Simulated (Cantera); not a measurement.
Thermodynamics of nitride etching, feed AlN + H₂O + N₂

Charge: 1 mol AlN, 0.11 mol H₂O, 1.8 mol N₂.

Equilibrium computed with Cantera from the NASA thermochemical tables; the gas is ideal and each condensed phase is pure. Candidate condensed phases: Al, AlN, Al₂O₃, H₂O; 35 gas species. Mutual solubility and eutectic melting of coexisting phases are not modelled. Gases not in the tables: Al(OH)₃. Kinetics and transport are ignored.

Question: Map the stable condensed phases over T = 1375, 1425, 1475, 1525, 1575, 1625, 1675, 1725, 1775, 1825 K and P in Pa = 1, 3.6, 13, 46, 170, 600, 2200, 7700, 28000, 100000.

Answer: 
```
T in K \ P in Pa
              1    3.6     13     46    170    600   2200   7700  28000 100000
   1825       A      A      A      B      B      B      B      B      B      B
   1775       A      A      C      B      B      B      B      B      B      B
   1725       A      A      B      B      B      B      B      B      B      B
   1675       A      B      B      B      B      B      B      B      B      B
   1625       B      B      B      B      B      B      B      B      B      B
   1575       B      B      B      B      B      B      B      B      B      B
   1525       B      B      B      B      B      B      B      B      B      B
   1475       B      B      B      B      B      B      B      B      B      B
   1425       B      B      B      B      B      B      B      B      B      B
   1375       B      B      B      B      B      B      B      B      B      B
```
A: gas only; B: AlN + Al₂O₃; C: AlN.
